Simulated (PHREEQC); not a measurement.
Alkaline etch or developer: an equilibrium model

Solution (20 °C): 0.017 mol TMAH, 0.0034 mol Na2SiO3 and 0.0015 mol K3PO4 per kg of water. Closed to the air; pH follows from the charge balance.

The numbers come from PHREEQC with the ion-association model, wateq4f.dat.

Give the saturation index SI = log(IAP/K) of SiO2(a) (SiO2), Chalcedony (SiO2), Quartz (SiO2), before anything precipitates. Which could form?

SiO2(a) -2.36; Chalcedony -1.50; Quartz -1.06. All of them are undersaturated. (pH 12.40.)

(CH3)4N+ isn't in the database: it is added as a free cation with an ion size of 4 Å. H3PO4, which wateq4f.dat lacks, is added to it with the constant of phreeqc.dat.
